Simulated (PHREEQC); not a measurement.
## Buffer: speciation

Dissolve 0.0013 mol/kgw NaHCO3, 0.0008 mol/kgw K2HPO4 and 0.00056 mol/kgw KCl at 40 °C. Closed to the air; pH follows from the charge balance.

Model: ion-association model, wateq4f.dat, run in PHREEQC.

No solid was allowed to form.

Estimate the pH, ionic strength.

pH 8.48; ionic strength 0.00425 mol/kgw.

In which forms is C present?

HCO3- 97 %, CO3-2 2.2 %, CO2 0.6 % of the C.

Species that the database lacks are ignored. H3PO4, which wateq4f.dat lacks, is added to it with the constant of phreeqc.dat. At this temperature some constants are extrapolated from 25 °C, and those without enthalpy data are left unchanged.
